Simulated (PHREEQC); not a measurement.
PHREEQC input (ion-association model, phreeqc.dat):

```
SOLUTION 1
  temp 54
  units mmol/kgw
  pH 7 charge
  N(5) 3.8
  Pb 1.9
END
```

Output (species under 1e-08 mol/kgw left out):

```
Initial solution 1.

-----------------------------Solution composition------------------------------

	Elements           Molality       Moles

	N(5)              3.800e-03   3.800e-03
	Pb                1.900e-03   1.900e-03

----------------------------Description of solution----------------------------

                                       pH  =   5.283      Charge balance
                                       pe  =   4.000
    Specific Conductance (µS/cm,  54°C)  = 841
                        Density (g/cm³)  =   0.98670
                               Volume (L)  =   1.01411
                        Activity of water  =   1.000
                 Ionic strength (mol/kgw)  =   5.552e-03
                       Mass of water (kg)  =   1.000e+00
                 Total alkalinity (eq/kg)  =  -6.158e-19
                       Temperature (°C)  =  54.00
                  Electrical balance (eq)  =   1.403e-17
 Percent error, 100*(Cat-|An|)/(Cat+|An|)  =   0.00
                               Iterations  =   8
                                  Total H  = 1.110124e+02
                                  Total O  = 5.551762e+01

----------------------------Distribution of species----------------------------

                                               Log       Log       Log    mole V
   Species          Molality    Activity  Molality  Activity     Gamma  cm³/mol

   H+              5.619e-06   5.210e-06    -5.250    -5.283    -0.033      0.00
   OH-             1.445e-08   1.327e-08    -7.840    -7.877    -0.037     -3.78
   H2O             5.551e+01   9.999e-01     1.744    -0.000     0.000     18.27
N(5)          3.800e-03
   NO3-            3.728e-03   3.421e-03    -2.428    -2.466    -0.037     31.39
   PbNO3+          7.167e-05   6.590e-05    -4.145    -4.181    -0.036     (0)
Pb            1.900e-03
   Pb+2            1.822e-03   1.302e-03    -2.739    -2.885    -0.146    -15.87
   PbNO3+          7.167e-05   6.590e-05    -4.145    -4.181    -0.036     (0)
   PbOH+           5.300e-06   4.873e-06    -5.276    -5.312    -0.036     (0)
   Pb2OH+3         3.026e-07   1.421e-07    -6.519    -6.847    -0.328     (0)

------------------------------Saturation indices-------------------------------

  Phase               SI** log IAP   log K(327 K,   1 atm)

  H2(g)           -18.69    -21.83   -3.14  H2
  H2O(g)           -0.83     -0.00    0.83  H2O
  O2(g)           -37.14    -40.19   -3.05  O2
  Pb(OH)2           0.44      7.68    7.24  Pb(OH)2

**For a gas, SI = log10(fugacity). Fugacity = pressure * phi / 1 atm.
  For ideal gases, phi = 1.
```

Precipitation was switched off in this run. Saturation is exceeded, for instance for Pb(OH)2; the values hold only as long as no solid forms. Complexes and solids missing from the database can't appear. Constants without temperature data keep their 25 °C values here. Rows of some solids may be left out of the saturation table. The pe isn't typed and stays at its default of 4, so the indices of metals, sulfur and redox gases mean little. Solids whose constants lack an enthalpy keep their 25 °C log K in the table.
